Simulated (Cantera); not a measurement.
A closed system holds: 1 mol SiC, 2.1 mol CO2, 1.2 mol N2, held at 8.10 mbar.

Method: chemical equilibrium by Gibbs-energy minimisation in Cantera with the NASA 1993 tables (ideal gas, pure condensed phases). Candidate condensed phases: C, Si, SiC, SiO2, Si2N2O, Si3N4; 34 gas species. N2 is the only nitrogen source here; it is nearly inert below about 1500 K, so the nitride shown seldom forms there in practice. Mutual solubility and eutectic melting of coexisting phases are not modelled. The tables hold silica as quartz up to 1696 K and as liquid above; real silica turns to tridymite and cristobalite and melts near 1996 K. The numbers say what is thermodynamically allowed, not how fast it happens.

### Question
What share of the Si ends up in condensed phases as a function of T (K), at 1498, 1548, 1598, 1648, 1698, 1748, 1798, 1848, 1898, 1948, 1998?

### Answer
| T (K) | Si condensed (%) | as |
|---|---|---|
| 1498 | 99.1 | SiO2(β-quartz) + Si2N2O(s) |
| 1548 | 96.8 | SiO2(β-quartz) + Si2N2O(s) |
| 1598 | 89.1 | SiO2(β-quartz) + Si2N2O(s) |
| 1648 | 63.2 | SiO2(β-quartz) + Si2N2O(s) |
| 1698 | 10.0 | SiO2(condensed) |
| 1748 | 10.0 | SiO2(condensed) |
| 1798 | 9.9 | SiO2(condensed) |
| 1848 | 9.7 | SiO2(condensed) |
| 1898 | 9.3 | SiO2(condensed) |
| 1948 | 8.4 | SiO2(condensed) |
| 1998 | 6.7 | SiO2(l) |
